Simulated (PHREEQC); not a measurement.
PHREEQC input (ion-association model, wateq4f.dat):

```
SOLUTION 1
  temp 35
  units mol/kgw
  pH 7 charge
  Cl 0.22
  Ni 0.11
  S(6) 0.038
  Na 0.068
  Fe(2) 0.004
END
```

Output (species under 1e-10 mol/kgw left out):

```
Initial solution 1.

-----------------------------Solution composition------------------------------

	Elements           Molality       Moles

	Cl                2.200e-01   2.200e-01
	Fe(2)             4.000e-03   4.000e-03
	Na                6.800e-02   6.800e-02
	Ni                1.100e-01   1.100e-01
	S(6)              3.800e-02   3.800e-02

----------------------------Description of solution----------------------------

                                       pH  =   5.678      Charge balance
                                       pe  =   4.000
                        Activity of water  =   0.993
                 Ionic strength (mol/kgw)  =   3.392e-01
                       Mass of water (kg)  =   1.000e+00
                 Total alkalinity (eq/kg)  =   4.786e-17
                       Temperature (°C)  =  35.00
                  Electrical balance (eq)  =  -2.515e-14
 Percent error, 100*(Cat-|An|)/(Cat+|An|)  =  -0.00
                               Iterations  =   7
                                  Total H  = 1.110124e+02
                                  Total O  = 5.565822e+01

----------------------------Distribution of species----------------------------

                                               Log       Log       Log    mole V
   Species          Molality    Activity  Molality  Activity     Gamma  cm³/mol

   H+              2.709e-06   2.099e-06    -5.567    -5.678    -0.111      0.00
   OH-             1.473e-08   9.716e-09    -7.832    -8.013    -0.181     (0)
   H2O             5.551e+01   9.932e-01     1.744    -0.003     0.000     18.12
Cl            2.200e-01
   Cl-             2.027e-01   1.353e-01    -0.693    -0.869    -0.176     (0)
   NiCl+           1.025e-02   7.456e-03    -1.989    -2.128    -0.138     (0)
   NiCl2           3.387e-03   3.662e-03    -2.470    -2.436     0.034     (0)
   FeCl+           2.252e-04   1.579e-04    -3.647    -3.802    -0.154     (0)
Fe(2)         4.000e-03
   Fe+2            3.081e-03   8.454e-04    -2.511    -3.073    -0.562     (0)
   FeSO4           6.931e-04   7.494e-04    -3.159    -3.125     0.034     (0)
   FeCl+           2.252e-04   1.579e-04    -3.647    -3.802    -0.154     (0)
   FeOH+           3.717e-07   2.606e-07    -6.430    -6.584    -0.154     (0)
   FeHSO4+         1.494e-08   1.087e-08    -7.826    -7.964    -0.138     (0)
Na            6.800e-02
   Na+             6.651e-02   4.758e-02    -1.177    -1.323    -0.145     (0)
   NaSO4-          1.490e-03   1.059e-03    -2.827    -2.975    -0.148     (0)
Ni            1.100e-01
   Ni+2            7.839e-02   2.194e-02    -1.106    -1.659    -0.553     (0)
   NiSO4           1.796e-02   1.942e-02    -1.746    -1.712     0.034     (0)
   NiCl+           1.025e-02   7.456e-03    -1.989    -2.128    -0.138     (0)
   NiCl2           3.387e-03   3.662e-03    -2.470    -2.436     0.034     (0)
   Ni(SO4)2-2      1.432e-05   4.007e-06    -4.844    -5.397    -0.553     (0)
   NiOH+           3.889e-06   2.829e-06    -5.410    -5.548    -0.138     (0)
   Ni(OH)2         4.542e-10   4.911e-10    -9.343    -9.309     0.034     (0)
S(6)          3.800e-02
   NiSO4           1.796e-02   1.942e-02    -1.746    -1.712     0.034     (0)
   SO4-2           1.783e-02   4.177e-03    -1.749    -2.379    -0.630     (0)
   NaSO4-          1.490e-03   1.059e-03    -2.827    -2.975    -0.148     (0)
   FeSO4           6.931e-04   7.494e-04    -3.159    -3.125     0.034     (0)
   Ni(SO4)2-2      1.432e-05   4.007e-06    -4.844    -5.397    -0.553     (0)
   HSO4-           1.553e-06   1.069e-06    -5.809    -5.971    -0.162     (0)
   FeHSO4+         1.494e-08   1.087e-08    -7.826    -7.964    -0.138     (0)

------------------------------Saturation indices-------------------------------

  Phase               SI** log IAP   log K(308 K,   1 atm)

  Bunsenite        -2.19      9.69   11.88  NiO
  H2(g)           -19.36    -22.55   -3.19  H2
  H2O(g)           -1.26     -0.00    1.26  H2O
  Halite           -3.80     -2.19    1.60  NaCl
  Melanterite      -3.38     -5.47   -2.10  FeSO4:7H2O
  Mirabilite       -4.39     -5.05   -0.66  Na2SO4:10H2O
  Morenosite       -1.77     -4.06   -2.29  NiSO4:7H2O
  Ni(OH)2          -1.83      9.69   11.52  Ni(OH)2
  Ni4(OH)6SO4      -6.96     25.04   32.00  Ni4(OH)6SO4
  O2(g)           -41.21    -44.17   -2.96  O2
  Retgersite       -2.04     -4.06   -2.01  NiSO4:6H2O
  Thenardite       -4.83     -5.02   -0.19  Na2SO4

**For a gas, SI = log10(fugacity). Fugacity = pressure * phi / 1 atm.
  For ideal gases, phi = 1.
```

No solid was allowed to form. In wateq4f.dat the enthalpy of Ni(OH)2 has the wrong sign, so its saturation index can't be trusted away from 25 °C. Rows of some solids may be left out of the saturation table. The pe isn't typed and stays at its default of 4, so the indices of metals, sulfur and redox gases mean little. Solids whose constants lack an enthalpy keep their 25 °C log K in the table.
